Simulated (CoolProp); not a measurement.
The fluid at 293.15 K and 4.17 MPa flows at 5.6 m/s in a round tube of 4.6 mm bore and 15 µm roughness, fully developed (64/Re and Nu = 3.66 if laminar; Colebrook and Gnielinski if turbulent). The same conditions are run with several fluids, on thermodynamics alone (safety and materials aside).

Values from CoolProp's reference Helmholtz-energy equation of state of each fluid (c-C4F8 (RC318): Platzer 1990; R1234ze(E): Thol 2016; n-hexane: Thol 2019; R11: Jacobsen 1992; p-xylene: Zhou 2012). The equations of Platzer and Polt are older, rougher fits.

Problem. Rank c-C4F8 (RC318), R1234ze(E), n-hexane, R11, p-xylene by Reynolds number, highest first.

Solution. R1234ze(E) (144000), c-C4F8 (RC318) (92600), R11 (81200), n-hexane (52300), p-xylene (33400)

```csv
fluid,Darcy friction factor,pressure drop (Pa/m),heat-transfer coefficient (W/(m² K)),mass flow (kg/h)
c-C4F8 (RC318),0.0281,148000,11100,517
R1234ze(E),0.0277,113000,15200,401
n-hexane,0.0290,65700,10800,222
R11,0.0283,145000,10900,502
p-xylene,0.0301,88700,8490,289
```

Transport values come from each fluid's own correlations; those of c-C4F8 (RC318), R1234ze(E), R11 are estimates that may be off by 10 % or more.
